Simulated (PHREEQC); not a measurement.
0.18 g of hydrous ferric oxide (600 m²/g; 0.2 weak and 0.005 strong sites per Fe, Dzombak-Morel constants, diffuse double layer) in 1 kg of water with 0.005 mol/kgw of an inert sodium salt and 0.018 mmol/kgw CuSO4, 0.0088 mmol/kgw NaH2PO4 and 0.00057 mmol/kgw ZnSO4, at 25 °C; the pH is set by adding NaOH or the inert anion's acid. Oxygen is held at 0.21 atm. The system is closed to CO2. No solid was allowed to form.

The series has 17 steps of pH, from 4 to 10.

Computed with PHREEQC (ion-association model, wateq4f.dat).

Task: Near which pH is half of the S sorbed, and on which side is more sorbed?

Result: Near pH 6.5, with more sorbed at lower pH.

Task: Near which pH is half of the Cu sorbed, and on which side is more sorbed?

Result: Near pH 5.1, with more sorbed at higher pH.

Task: Near which pH is half of the P sorbed, and on which side is more sorbed?

Result: Near pH 9.1, with more sorbed at lower pH.

H3PO4, which wateq4f.dat lacks, is added to it with the constant of phreeqc.dat. The database has no phosphate complexes of Cu, Zn. The database's constant for dissolved Cu(OH)2 is higher than later reviews accept.
